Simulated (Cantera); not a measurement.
Dilute partial oxidation

A perfectly stirred reactor is fed with C2H4 : O2 : N2 = 0.0034 : 0.02 : 1 (molar parts), at 57000 Pa; it is held at 1200 K, and followed from long to short residence time.

Computed with Cantera and GRI-Mech 3.0 (53 species, 325 reactions). GRI-Mech 3.0 was tuned for natural gas; its chemistry of ethylene as a main component is partial and can be far from experiment.

| τ (s) | x C2H4 | x O2 | x CH2CO | x C2H2 | x H | x CO | x H2O |
|---|---|---|---|---|---|---|---|
| 0.42 | 4.85e-6 | 0.00971 | 2.55e-6 | 1.91e-7 | 8.36e-6 | 0.000247 | 0.00659 |
| 0.20 | 6.82e-6 | 0.00978 | 3.51e-6 | 2.34e-7 | 1.66e-5 | 0.000388 | 0.00656 |
| 0.092 | 9.88e-6 | 0.00990 | 4.77e-6 | 3.08e-7 | 3.32e-5 | 0.000612 | 0.00651 |
| 0.043 | 1.46e-5 | 0.0101 | 6.32e-6 | 4.39e-7 | 6.27e-5 | 0.000937 | 0.00644 |
| 0.020 | 2.25e-5 | 0.0104 | 8.42e-6 | 7.06e-7 | 0.000112 | 0.00140 | 0.00633 |
| 0.0096 | 3.64e-5 | 0.0108 | 1.16e-5 | 1.28e-6 | 0.000180 | 0.00200 | 0.00616 |
| 0.0045 | 6.75e-5 | 0.0113 | 1.79e-5 | 2.87e-6 | 0.000256 | 0.00276 | 0.00588 |
| 0.0021 | 0.000157 | 0.0122 | 3.49e-5 | 8.68e-6 | 0.000289 | 0.00359 | 0.00538 |
x: mole fraction; the columns are a selection and need not sum to one.
